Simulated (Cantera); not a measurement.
A perfectly stirred reactor is fed with C2H6 : O2 : N2 = 0.0038 : 0.029 : 1 (molar parts), equivalence ratio 0.46, at 92000 Pa; it is held at 1298 K, and followed from long to short residence time.

Model: GRI-Mech 3.0 (53 species, 325 reactions), integrated in Cantera.

Question: Predict: x(C2H6) at τ = 20.0 s; x(O2) at τ = 20.0 s; x(CH4) at τ = 20.0 s; x(CO) at τ = 20.0 s; x(H2O2) at τ = 20.0 s; x(C2H6) at τ = 0.290 s; x(O2) at τ = 0.290 s; x(CH4) at τ = 0.290 s; x(CO) at τ = 0.290 s; x(H2O2) at τ = 0.290 s.

Answer: 
| Item | Value |
|---|---|
| x(C2H6) at τ = 20.0 s | 1.19e-7 |
| x(O2) at τ = 20.0 s | 0.0152 |
| x(CH4) at τ = 20.0 s | 3.73e-9 |
| x(CO) at τ = 20.0 s | 9.13e-6 |
| x(H2O2) at τ = 20.0 s | 4.90e-9 |
| x(C2H6) at τ = 0.290 s | 1.68e-6 |
| x(O2) at τ = 0.290 s | 0.0152 |
| x(CH4) at τ = 0.290 s | 6.99e-8 |
| x(CO) at τ = 0.290 s | 0.000157 |
| x(H2O2) at τ = 0.290 s | 4.96e-8 |
